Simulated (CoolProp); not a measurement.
A single-stage vapour-compression cycle with the fluid: evaporating at 259.15 K (dew point), condensing at 306.15 K (bubble point), superheat 2 K, subcooling 2 K, compressor efficiency 0.8, no pressure losses. The same conditions are run with several fluids, on thermodynamics alone (safety and materials aside).

The numbers come from the reference Helmholtz-energy equation of state of each fluid (ammonia: Gao 2020; R1234ze(E): Thol 2016; R227EA: Lemmon 2016; R125: Lemmon 2005; R1233zd(E): Akasaka 2022; vinyl chloride: Thol 2022) in CoolProp.

### Question
Rank ammonia, R1234ze(E), R227EA, R125, R1233zd(E), vinyl chloride by cooling COP, highest first.

### Answer
vinyl chloride (3.81), R1233zd(E) (3.76), ammonia (3.65), R1234ze(E) (3.53), R227EA (3.27), R125 (3.10)

```json
[
 {"fluid": "ammonia", "pressure ratio": "5.17", "discharge temperature (K)": "404.1", "refrigerating effect (kJ/kg)": "1100", "volumetric capacity (kJ/m³)": "2240"},
 {"fluid": "R1234ze(E)", "pressure ratio": "5.04", "discharge temperature (K)": "314.5", "refrigerating effect (kJ/kg)": "134", "volumetric capacity (kJ/m³)": "925"},
 {"fluid": "R227EA", "pressure ratio": "5.15", "discharge temperature (K)": "306.1", "refrigerating effect (kJ/kg)": "81.1", "volumetric capacity (kJ/m³)": "749"},
 {"fluid": "R125", "pressure ratio": "4.03", "discharge temperature (K)": "315.1", "refrigerating effect (kJ/kg)": "86.5", "volumetric capacity (kJ/m³)": "2260"},
 {"fluid": "R1233zd(E)", "pressure ratio": "6.81", "discharge temperature (K)": "319.9", "refrigerating effect (kJ/kg)": "159", "volumetric capacity (kJ/m³)": "244"},
 {"fluid": "vinyl chloride", "pressure ratio": "4.94", "discharge temperature (K)": "353.5", "refrigerating effect (kJ/kg)": "289", "volumetric capacity (kJ/m³)": "864"}
]
```

The compression ends wet for: R227EA.
